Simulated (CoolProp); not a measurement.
A single-stage vapour-compression cycle with the fluid: evaporating at 245.15 K (dew point), condensing at 283.15 K (bubble point), superheat 10 K, subcooling 2 K, compressor efficiency 0.8, no pressure losses. The same conditions are run with several fluids, on thermodynamics alone (safety and materials aside).

The numbers come from the reference Helmholtz-energy equation of state of each fluid (R1123: Akasaka 2020; c-C4F8 (RC318): Platzer 1990; sulfur dioxide: Gao 2016; propane: Lemmon 2009; chloromethane (R40): Thol 2014; C3F8 (R218): Lemmon 2006) in CoolProp. The equations of Platzer and Polt are older, rougher fits.

**Question.** Rank R1123, c-C4F8 (RC318), sulfur dioxide, propane, chloromethane (R40), C3F8 (R218) by cooling COP, highest first.

**Answer.** propane (4.45), chloromethane (R40) (4.42), sulfur dioxide (4.36), c-C4F8 (RC318) (4.32), R1123 (4.19), C3F8 (R218) (4.04)

| fluid | pressure ratio | discharge temperature (K) | refrigerating effect (kJ/kg) | volumetric capacity (kJ/m³) |
|---|---|---|---|---|
| R1123 | 3.33 | 311.8 | 156 | 2860 |
| c-C4F8 (RC318) | 5.10 | 287.4 | 94.3 | 334 |
| sulfur dioxide | 5.44 | 387.3 | 362 | 469 |
| propane | 3.51 | 309.4 | 338 | 1340 |
| chloromethane (R40) | 4.29 | 363.1 | 383 | 794 |
| C3F8 (R218) | 3.82 | 286.0 | 71.7 | 1000 |
